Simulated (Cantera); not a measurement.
Input: 1 mol CHF₃, 18 mol H₂, at 750 K and 21.0 mbar.

Method: chemical equilibrium by Gibbs-energy minimisation in Cantera with the NASA 1993 tables (ideal gas, pure condensed phases). Candidate condensed phases: C, C₆H₆, C₇H₈, C₈H₁₈; 95 gas species. Rates play no part.

Base state: H₂ 0.801, HF 0.156, CH₄ 0.0430 (mole fractions); condensed: C(graphite).

Problem. What changes in the equilibrium state with this change: temperature from 750 K to 1450 K?

Solution. 
| species | before | after |
|---|---|---|
| H₂ | 0.801 | 0.850 |
| HF | 0.156 | 0.150 |
| H | <1e-9 | 6.02e-5 |
| CH₄ | 0.0430 | 5.01e-5 |
| C(graphite), mol | 0.176 | 0.999 |
